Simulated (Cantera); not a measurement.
Source: NASA polynomial tables (part measured, part estimated), evaluated in Cantera. Values are per mole of reaction as written; species without (g) are pure solids or liquids, kept so even where they would boil at 1 bar.

S + 3 MgF2 → 3 Mg(g) + SF6(g)

```json
[
 {"T (K)": "300", "ΔH° (kJ)": "[?]", "ΔS° (J/K)": "[?]", "ΔG° (kJ)": "[?]", "log10 K": "[?]", "condensed phases": "S(s), MgF2(s)"},
 {"T (K)": "473", "ΔH° (kJ)": "2581.5", "ΔS° (J/K)": "502.3", "ΔG° (kJ)": "2343.9", "log10 K": "-258.84", "condensed phases": "S(l), MgF2(s)"},
 {"T (K)": "523", "ΔH° (kJ)": "2578.1", "ΔS° (J/K)": "495.5", "ΔG° (kJ)": "2319.0", "log10 K": "-231.60", "condensed phases": "S(l), MgF2(s)"},
 {"T (K)": "573", "ΔH° (kJ)": "[?]", "ΔS° (J/K)": "[?]", "ΔG° (kJ)": "[?]", "log10 K": "[?]", "condensed phases": "S(l), MgF2(s)"},
 {"T (K)": "623", "ΔH° (kJ)": "2571.7", "ΔS° (J/K)": "484.2", "ΔG° (kJ)": "2270.0", "log10 K": "-190.32", "condensed phases": "S(l), MgF2(s)"},
 {"T (K)": "673", "ΔH° (kJ)": "[?]", "ΔS° (J/K)": "[?]", "ΔG° (kJ)": "[?]", "log10 K": "[?]", "condensed phases": "S(l), MgF2(s)"},
 {"T (K)": "723", "ΔH° (kJ)": "2565.7", "ΔS° (J/K)": "475.3", "ΔG° (kJ)": "2222.1", "log10 K": "-160.53", "condensed phases": "S(l), MgF2(s)"},
 {"T (K)": "773", "ΔH° (kJ)": "2562.8", "ΔS° (J/K)": "471.4", "ΔG° (kJ)": "2198.4", "log10 K": "-148.55", "condensed phases": "S(l), MgF2(s)"},
 {"T (K)": "823", "ΔH° (kJ)": "2559.8", "ΔS° (J/K)": "467.7", "ΔG° (kJ)": "2174.9", "log10 K": "-138.04", "condensed phases": "S(l), MgF2(s)"},
 {"T (K)": "873", "ΔH° (kJ)": "[?]", "ΔS° (J/K)": "[?]", "ΔG° (kJ)": "[?]", "log10 K": "[?]", "condensed phases": "S(l), MgF2(s)"}
]
```

Q: What belongs in the gaps?

A: 
- 300, ΔH° (kJ): 2593.5
- 300, ΔS° (J/K): 533.4
- 300, ΔG° (kJ): 2433.5
- 300, log10 K: -423.70
- 573, ΔH° (kJ): 2574.8
- 573, ΔS° (J/K): 489.5
- 573, ΔG° (kJ): 2294.3
- 573, log10 K: -209.15
- 673, ΔH° (kJ): 2568.6
- 673, ΔS° (J/K): 479.5
- 673, ΔG° (kJ): 2245.9
- 673, log10 K: -174.31
- 873, ΔH° (kJ): 2556.7
- 873, ΔS° (J/K): 464.0
- 873, ΔG° (kJ): 2151.6
- 873, log10 K: -128.74
